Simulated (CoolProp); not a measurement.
A single-stage vapour-compression cycle with R1123: evaporating at 218.15 K (dew point), condensing at 264.15 K (bubble point), superheat 0 K, subcooling 8 K, compressor efficiency 0.85, no pressure losses. Each further row changes one setting.

Values from CoolProp's reference Helmholtz-energy equation of state, Akasaka 2020.

| case | cooling COP | pressure ratio | discharge temperature (K) | refrigerating effect (kJ/kg) | volumetric capacity (kJ/m³) |
|---|---|---|---|---|---|
| as stated | 3.45 | 5.97 | 292.2 | 170 | 1110 |
| evaporating temperature 223.15 K | 4.05 | 4.72 | 288.0 | 173 | 1410 |
| condensing temperature 259.15 K | 3.98 | 5.08 | (withheld) | 177 | 1160 |
| subcooling 13 K | 3.59 | 5.97 | 292.2 | 177 | 1160 |
| superheat 10 K | (withheld) | 5.97 | 302.8 | 177 | (withheld) |
| compressor efficiency 0.75 | 3.05 | 5.97 | 299.2 | 170 | 1110 |

Fill in the missing entries.


- condensing temperature 259.15 K, discharge temperature (K): 285.1
- superheat 10 K, cooling COP: 3.42
- superheat 10 K, volumetric capacity (kJ/m³): 1100
